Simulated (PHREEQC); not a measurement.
PHREEQC input (ion-association model, wateq4f.dat):

```
SOLUTION_SPECIES
  PO4-3 + 3H+ = H3PO4  # constants of phreeqc.dat
    -log_k 21.721
    -delta_h -10.1 kJ
SOLUTION 1
  temp 20
  units mol/kgw
  pH 7 charge
  As(3) 0.00048
  Na 1.3
  P 0.000205
  K 0.00041
  C(4) 1 CO2(g) 0
END
```

Output:

```
Initial solution 1.

-----------------------------Solution composition------------------------------

	Elements           Molality       Moles

	As(3)             4.800e-04   4.800e-04
	C(4)              1.304e+00   1.304e+00  Equilibrium with CO2(g)
	K                 4.100e-04   4.100e-04
	Na                1.300e+00   1.300e+00
	P                 2.050e-04   2.050e-04

----------------------------Description of solution----------------------------

                                       pH  =   7.632      Charge balance
                                       pe  =   4.000
                        Activity of water  =   0.960
                 Ionic strength (mol/kgw)  =   1.063e+00
                       Mass of water (kg)  =   1.000e+00
                 Total alkalinity (eq/kg)  =   1.300e+00
                       Total CO2 (mol/kg)  =   1.304e+00
                       Temperature (°C)  =  20.00
                  Electrical balance (eq)  =   2.499e-15
 Percent error, 100*(Cat-|An|)/(Cat+|An|)  =   0.00
                               Iterations  =   6
                                  Total H  = 1.122604e+02
                                  Total O  = 5.938938e+01

----------------------------Distribution of species----------------------------

                                               Log       Log       Log    mole V
   Species          Molality    Activity  Molality  Activity     Gamma  cm³/mol

   OH-             4.836e-07   2.790e-07    -6.316    -6.554    -0.239     (0)
   H+              3.144e-08   2.336e-08    -7.502    -7.632    -0.129      0.00
   H2O             5.551e+01   9.599e-01     1.744    -0.018     0.000     18.05
As(3)         4.800e-04
   H3AsO3          4.616e-04   5.896e-04    -3.336    -3.229     0.106     (0)
   H2AsO3-         1.842e-05   1.478e-05    -4.735    -4.830    -0.095     (0)
   H4AsO3+         8.501e-12   6.824e-12   -11.071   -11.166    -0.095     (0)
   HAsO3-2         2.443e-12   1.014e-12   -11.612   -11.994    -0.382     (0)
   AsO3-3          5.262e-20   7.277e-21   -19.279   -20.138    -0.859     (0)
C(4)          1.304e+00
   HCO3-           1.022e+00   6.683e-01     0.010    -0.175    -0.185     (0)
   NaHCO3          2.240e-01   2.861e-01    -0.650    -0.543     0.106     (0)
   CO2             3.068e-02   3.919e-02    -1.513    -1.407     0.106     (0)
   NaCO3-          2.022e-02   1.322e-02    -1.694    -1.879    -0.185     (0)
   CO3-2           6.598e-03   1.205e-03    -2.181    -2.919    -0.738     (0)
H(0)          6.363e-27
   H2              3.182e-27   4.064e-27   -26.497   -26.391     0.106     (0)
K             4.100e-04
   K+              4.100e-04   2.454e-04    -3.387    -3.610    -0.223     (0)
   KHPO4-          1.699e-08   1.111e-08    -7.770    -7.954    -0.185     (0)
Na            1.300e+00
   Na+             1.056e+00   7.612e-01     0.024    -0.118    -0.142     (0)
   NaHCO3          2.240e-01   2.861e-01    -0.650    -0.543     0.106     (0)
   NaCO3-          2.022e-02   1.322e-02    -1.694    -1.879    -0.185     (0)
   NaHPO4-         5.272e-05   3.446e-05    -4.278    -4.463    -0.185     (0)
O(0)          0.000e+00
   O2              0.000e+00   0.000e+00   -41.381   -41.275     0.106     (0)
P             2.050e-04
   HPO4-2          1.385e-04   2.322e-05    -3.859    -4.634    -0.776     (0)
   NaHPO4-         5.272e-05   3.446e-05    -4.278    -4.463    -0.185     (0)
   H2PO4-          1.375e-05   8.989e-06    -4.862    -5.046    -0.185     (0)
   PO4-3           2.250e-08   4.048e-10    -7.648    -9.393    -1.745     (0)
   KHPO4-          1.699e-08   1.111e-08    -7.770    -7.954    -0.185     (0)
   H3PO4           2.278e-11   2.910e-11   -10.642   -10.536     0.106     (0)

------------------------------Saturation indices-------------------------------

  Phase               SI** log IAP   log K(293 K,   1 atm)

  Arsenolite       -4.94     -6.41   -1.47  As2O3
  As_native       -25.19    -38.07  -12.88  As
  Claudetite       -4.98     -6.41   -1.42  As2O3
  CO2(g)            0.00     -1.41   -1.41  CO2
  H2(g)           -23.26    -26.39   -3.13  H2
  H2O(g)           -1.66     -0.02    1.64  H2O
  Nahcolite         0.30     -0.29   -0.59  NaHCO3
  Natron           -1.83     -3.33   -1.51  Na2CO3:10H2O
  O2(g)           -38.42    -41.27   -2.85  O2
  Thermonatrite    -3.33     -3.17    0.16  Na2CO3:H2O
  Trona            -2.92     -3.49   -0.57  NaHCO3:Na2CO3:2H2O

**For a gas, SI = log10(fugacity). Fugacity = pressure * phi / 1 atm.
  For ideal gases, phi = 1.
```

Precipitation was switched off in this run. Saturation is exceeded, for instance for Nahcolite; the values hold only as long as no solid forms. The ionic strength is past about 0.7 mol/kgw, beyond the range of this activity model, so the values are rough. H3PO4, which wateq4f.dat lacks, is added to it with the constant of phreeqc.dat. Rows of some solids may be left out of the saturation table. The pe isn't typed and stays at its default of 4, so the indices of metals, sulfur and redox gases mean little.
